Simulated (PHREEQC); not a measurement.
Part of a PHREEQC output (ion-association model, wateq4f.dat) (species under 1e-09 mol/kgw left out):

```
Initial solution 1.

-----------------------------Solution composition------------------------------

	Elements           Molality       Moles

	C(4)              3.165e-04   3.165e-04  Equilibrium with CO2(g)
	I                 2.500e-01   2.500e-01
	Na                1.020e-01   1.020e-01
	S(6)              5.100e-02   5.100e-02

----------------------------Description of solution----------------------------

                                       pH  =   0.791      Charge balance
                                       pe  =   4.000
                        Activity of water  =   0.990
                 Ionic strength (mol/kgw)  =   3.163e-01
                       Mass of water (kg)  =   1.000e+00
                 Total alkalinity (eq/kg)  =  -2.500e-01
                       Total CO2 (mol/kg)  =   3.165e-04
                       Temperature (°C)  =  25.00
                  Electrical balance (eq)  =  -4.606e-12
 Percent error, 100*(Cat-|An|)/(Cat+|An|)  =  -0.00
                               Iterations  =  13
                                  Total H  = 1.112624e+02
                                  Total O  = 5.571085e+01

----------------------------Distribution of species----------------------------

                                               Log       Log       Log    mole V
   Species          Molality    Activity  Molality  Activity     Gamma  cm³/mol

   H+              2.076e-01   1.620e-01    -0.683    -0.791    -0.108      0.00
   H2O             5.551e+01   9.896e-01     1.744    -0.005     0.000     18.07
C(4)          3.165e-04
   CO2             3.165e-04   3.405e-04    -3.500    -3.468     0.032     (0)
   HCO3-           1.288e-09   9.251e-10    -8.890    -9.034    -0.144     (0)
I             2.500e-01
   I-              2.500e-01   1.831e-01    -0.602    -0.737    -0.135     (0)
Na            1.020e-01
   Na+             1.010e-01   7.299e-02    -0.995    -1.137    -0.141     (0)
   NaSO4-          9.560e-04   6.869e-04    -3.020    -3.163    -0.144     (0)
S(6)          5.100e-02
   HSO4-           4.241e-02   2.957e-02    -1.373    -1.529    -0.157     (0)
   SO4-2           7.632e-03   1.878e-03    -2.117    -2.726    -0.609     (0)
   NaSO4-          9.560e-04   6.869e-04    -3.020    -3.163    -0.144     (0)

------------------------------Saturation indices-------------------------------

  Phase               SI** log IAP   log K(298 K,   1 atm)

  CO2(g)           -2.00     -3.47   -1.47  CO2
  H2(g)            -9.58    -12.73   -3.15  H2
  H2O(g)           -1.51     -0.00    1.51  H2O
  Mirabilite       -3.93     -5.05   -1.11  Na2SO4:10H2O
  Nahcolite        -9.62    -10.17   -0.55  NaHCO3
  Natron          -19.58    -20.89   -1.31  Na2CO3:10H2O
  O2(g)           -64.03    -66.93   -2.89  O2
  Thenardite       -4.82     -5.00   -0.18  Na2SO4
  Thermonatrite   -20.98    -20.85    0.12  Na2CO3:H2O
  Trona           -30.23    -31.03   -0.80  NaHCO3:Na2CO3:2H2O

**For a gas, SI = log10(fugacity). Fugacity = pressure * phi / 1 atm.
  For ideal gases, phi = 1.
```

Question: What share of the S does its main species hold, and what mean charge does dissolved S carry?

Answer: HSO4- holds 83 % of the S; over all its species the charge per S is -1.15.

Precipitation was switched off in this run. Rows of some solids may be left out of the saturation table. The pe isn't typed and stays at its default of 4, so the indices of metals, sulfur and redox gases mean little.
